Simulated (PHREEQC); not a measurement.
Part of a PHREEQC output (ion-association model, phreeqc.dat) (species under 1e-09 mol/kgw left out):

```
Initial solution 1.

-----------------------------Solution composition------------------------------

	Elements           Molality       Moles

	Ca                3.040e-03   3.040e-03
	Cl                1.240e-02   1.240e-02
	K                 1.010e-03   1.010e-03
	Mg                1.090e-02   1.090e-02
	Mn(2)             8.040e-06   8.040e-06
	Na                4.740e-03   4.740e-03
	S(6)              1.290e-02   1.290e-02

----------------------------Description of solution----------------------------

                                       pH  =   3.070
                                       pe  =  10.700
    Specific Conductance (µS/cm,  25°C)  = 3248
                        Density (g/cm³)  =   0.99906
                               Volume (L)  =   1.00316
                        Activity of water  =   0.999
                 Ionic strength (mol/kgw)  =   4.591e-02
                       Mass of water (kg)  =   1.000e+00
                 Total alkalinity (eq/kg)  =  -1.389e-03
                       Temperature (°C)  =  25.00
                  Electrical balance (eq)  =  -3.165e-03
 Percent error, 100*(Cat-|An|)/(Cat+|An|)  =  -5.68
                               Iterations  =   5
                                  Total H  = 1.110138e+02
                                  Total O  = 5.555782e+01

----------------------------Distribution of species----------------------------

                                               Log       Log       Log    mole V
   Species          Molality    Activity  Molality  Activity     Gamma  cm³/mol

   H+              9.929e-04   8.511e-04    -3.003    -3.070    -0.067      0.00
   H2O             5.551e+01   9.993e-01     1.744    -0.000     0.000     18.07
Ca            3.040e-03
   Ca+2            2.278e-03   1.101e-03    -2.642    -2.958    -0.316    -17.64
   CaSO4           7.566e-04   7.647e-04    -3.121    -3.117     0.005      7.50
   CaHSO4+         5.179e-06   4.278e-06    -5.286    -5.369    -0.083     (0)
Cl            1.240e-02
   Cl-             1.240e-02   1.017e-02    -1.907    -1.993    -0.086     18.24
   MnCl+           1.450e-07   1.204e-07    -6.839    -6.920    -0.081     -2.97
K             1.010e-03
   K+              9.835e-04   8.050e-04    -3.007    -3.094    -0.087      9.16
   KSO4-           2.651e-05   2.209e-05    -4.577    -4.656    -0.079     34.28
Mg            1.090e-02
   Mg+2            7.529e-03   3.722e-03    -2.123    -2.429    -0.306    -21.33
   MgSO4           3.371e-03   3.407e-03    -2.472    -2.468     0.005      5.84
Mn(2)         8.040e-06
   Mn+2            5.897e-06   2.906e-06    -5.229    -5.537    -0.307    -18.79
   MnSO4           1.997e-06   2.018e-06    -5.700    -5.695     0.005     22.54
   MnCl+           1.450e-07   1.204e-07    -6.839    -6.920    -0.081     -2.97
Na            4.740e-03
   Na+             4.649e-03   3.857e-03    -2.333    -2.414    -0.081     -1.22
   NaSO4-          9.059e-05   7.549e-05    -4.043    -4.122    -0.079     15.36
S(6)          1.290e-02
   SO4-2           8.257e-03   3.905e-03    -2.083    -2.408    -0.325     15.20
   MgSO4           3.371e-03   3.407e-03    -2.472    -2.468     0.005      5.84
   CaSO4           7.566e-04   7.647e-04    -3.121    -3.117     0.005      7.50
   HSO4-           3.912e-04   3.232e-04    -3.408    -3.491    -0.083     40.45
   NaSO4-          9.059e-05   7.549e-05    -4.043    -4.122    -0.079     15.36
   KSO4-           2.651e-05   2.209e-05    -4.577    -4.656    -0.079     34.28
   CaHSO4+         5.179e-06   4.278e-06    -5.286    -5.369    -0.083     (0)
   MnSO4           1.997e-06   2.018e-06    -5.700    -5.695     0.005     22.54

------------------------------Saturation indices-------------------------------

  Phase               SI** log IAP   log K(298 K,   1 atm)

  Gypsum           -0.79     -5.37   -4.58  CaSO4:2H2O
  H2(g)           -27.59    -30.69   -3.10  H2
  H2O(g)           -1.50     -0.00    1.50  H2O
  Halite           -5.98     -4.41    1.57  NaCl
  Hausmannite     -31.68     29.35   61.03  Mn3O4
  Manganite       -10.97     14.37   25.34  MnOOH
  O2(g)           -28.11    -31.00   -2.89  O2
  Pyrochroite     -14.60      0.60   15.20  Mn(OH)2
  Pyrolusite      -13.24     28.14   41.38  MnO2:H2O
  Sylvite          -5.99     -5.09    0.90  KCl

**For a gas, SI = log10(fugacity). Fugacity = pressure * phi / 1 atm.
  For ideal gases, phi = 1.
```

### Question
What share of the Mn does its main species hold, and what mean charge does dissolved Mn carry?

### Answer
Mn+2 holds 73 % of the Mn; over all its species the charge per Mn is 1.49.

This is a speciation only: nothing precipitates in the calculation. Rows of some solids may be left out of the saturation table.
